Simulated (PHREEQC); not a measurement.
PHREEQC input (Pitzer model, pitzer.dat):

```
SOLUTION 1
  temp 25
  units mol/kgw
  pH 7 charge
  S(6) 0.41
  Mg 0.62
  Cl 0.42
END
```

Output:

```
Initial solution 1.

-----------------------------Solution composition------------------------------

	Elements           Molality       Moles

	Cl                4.200e-01   4.200e-01
	Mg                6.200e-01   6.200e-01
	S(6)              4.100e-01   4.100e-01

----------------------------Description of solution----------------------------

                                       pH  =   6.511      Charge balance
                                       pe  =   4.000
    Specific Conductance (µS/cm,  25°C)  = 50418
                        Density (g/cm³)  =   1.06092
                               Volume (L)  =   1.00794
                        Activity of water  =   0.981
                 Ionic strength (mol/kgw)  =   2.270e+00
                       Mass of water (kg)  =   1.000e+00
                 Total alkalinity (eq/kg)  =   3.167e-15
                       Temperature (°C)  =  25.00
                  Electrical balance (eq)  =  -7.199e-10
 Percent error, 100*(Cat-|An|)/(Cat+|An|)  =  -0.00
                               Iterations  =   9
                         Gamma iterations  =   4
                      Osmotic coefficient  =   0.71812
                         Density of water  =   0.99704
                                  Total H  = 1.110124e+02
                                  Total O  = 5.714622e+01

----------------------------Distribution of species----------------------------

                                                    MacInnes  MacInnes
                                MacInnes       Log       Log       Log    mole V
   Species          Molality    Activity  Molality  Activity     Gamma  cm³/mol

   H+              4.331e-07   3.082e-07    -6.363    -6.511    -0.148      0.00
   OH-             1.355e-07   3.223e-08    -6.868    -7.492    -0.624     -0.24
   H2O             5.551e+01   9.814e-01     1.744    -0.008     0.000     18.07
Cl            4.200e-01
   Cl-             4.200e-01   2.398e-01    -0.377    -0.620    -0.243     19.37
Mg            6.200e-01
   Mg+2            6.200e-01   1.133e-01    -0.208    -0.946    -0.738    -19.48
   MgOH+           9.469e-07   5.601e-07    -6.024    -6.252    -0.228     (0)
S(6)          4.100e-01
   SO4-2           4.100e-01   1.436e-02    -0.387    -1.843    -1.456     21.74
   HSO4-           6.494e-07   4.217e-07    -6.188    -6.375    -0.187     41.47

------------------------------Saturation indices-------------------------------

  Phase               SI** log IAP   log K(298 K,   1 atm)

  Bischofite       -6.83     -2.23    4.59  MgCl2:6H2O
  Brucite          -5.05    -15.93  -10.88  Mg(OH)2
  Epsomite         -1.00     -2.85   -1.85  MgSO4:7H2O
  H2O(g)           -1.51     -0.01    1.50  H2O
  Hexahydrite      -1.27     -2.84   -1.57  MgSO4:6H2O
  Kieserite        -2.53     -2.80   -0.27  MgSO4:H2O
  Leonhardite      -1.93     -2.82   -0.89  MgSO4:4H2O
  MgCl2_2H2O      -16.76     -2.20   14.56  MgCl2:2H2O
  MgCl2_4H2O       -9.20     -2.22    6.98  MgCl2:4H2O
  Pentahydrite     -1.54     -2.83   -1.28  MgSO4:5H2O

**For a gas, SI = log10(fugacity). Fugacity = pressure * phi / 1 atm.
  For ideal gases, phi = 1.
```

No solid was allowed to form. Complexes and solids missing from the database can't appear. Rows of some solids may be left out of the saturation table. The pe isn't typed and stays at its default of 4, so the indices of metals, sulfur and redox gases mean little.
